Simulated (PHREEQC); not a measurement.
## Alkaline etch or developer

Consider water at 20 °C with 0.5 mol TMAH, 0.00039 mol K2SiO3 and 0.31 mol (CH3)4NCl per kg of water. Closed to the air; pH follows from the charge balance.

All values are PHREEQC results (ion-association model, wateq4f.dat), not measurements.

Question: Give the saturation index SI = log(IAP/K) of SiO2(a) (SiO2), Chalcedony (SiO2), Quartz (SiO2), before anything precipitates. Which could form?

Answer: SiO2(a) -5.48; Chalcedony -4.62; Quartz -4.18. All of them are undersaturated. (pH 13.65.)

Caution: at this ionic strength the ion-association model is outside its range; a Pitzer model would be the better tool where its parameters exist. (CH3)4N+ isn't in the database: it is added as a free cation with an ion size of 4 Å.

A positive SI says that a solid can form, not how fast.
